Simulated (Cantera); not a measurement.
A perfectly stirred reactor is fed with C2H4 : O2 : N2 = 0.0059 : 0.0074 : 1 (molar parts), at 5.00 bar; it is held at 1400 K, and followed from long to short residence time.

Model: GRI-Mech 3.0 (53 species, 325 reactions), integrated in Cantera. GRI-Mech 3.0 was tuned for natural gas; its chemistry of ethylene as a main component is partial and can be far from experiment.

Task: Predict: x(C2H4) at τ = 11.0 s; x(O2) at τ = 11.0 s; x(C2H2) at τ = 11.0 s; x(NO) at τ = 11.0 s; x(C2H6) at τ = 11.0 s; x(C2H4) at τ = 45.0 ms; x(O2) at τ = 45.0 ms; x(C2H2) at τ = 45.0 ms; x(NO) at τ = 45.0 ms; x(C2H6) at τ = 45.0 ms.

Result: x(C2H4) at τ = 11.0 s: 5.12e-5
x(O2) at τ = 11.0 s: 5.58e-5
x(C2H2) at τ = 11.0 s: 0.00161
x(NO) at τ = 11.0 s: 3.50e-9
x(C2H6) at τ = 11.0 s: 1.14e-6
x(C2H4) at τ = 45.0 ms: 0.000370
x(O2) at τ = 45.0 ms: 0.000610
x(C2H2) at τ = 45.0 ms: 0.00161
x(NO) at τ = 45.0 ms: 4.11e-8
x(C2H6) at τ = 45.0 ms: 8.28e-6
